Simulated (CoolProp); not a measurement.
The fluid at 226.81 K and 0.293 MPa is throttled through a valve to 0.0982 MPa with no heat exchange. The same conditions are run with several fluids, on thermodynamics alone (safety and materials aside).

Values from CoolProp's reference Helmholtz-energy equation of state of each fluid (CH3F (R41): Lemmon 2006; oxygen: Schmidt 1985; dry air: Lemmon 2000; fluorine: de Reuck 1990; CHF3 (R23): Penoncello 2003). Blends and air are pseudo-pure fits.

```json
[
 {"fluid": "CH3F (R41)", "temperature change (K)": "[?]", "final density (kg/m³)": "[?]"},
 {"fluid": "oxygen", "temperature change (K)": "-0.9", "final density (kg/m³)": "1.68"},
 {"fluid": "dry air", "temperature change (K)": "[?]", "final density (kg/m³)": "1.52"},
 {"fluid": "fluorine", "temperature change (K)": "-0.6", "final density (kg/m³)": "1.99"},
 {"fluid": "CHF3 (R23)", "temperature change (K)": "-6.6", "final density (kg/m³)": "3.84"}
]
```

Q: What belongs in the gaps?

A: 
- CH3F (R41), temperature change (K): -8.9
- CH3F (R41), final density (kg/m³): 1.89
- dry air, temperature change (K): -0.8
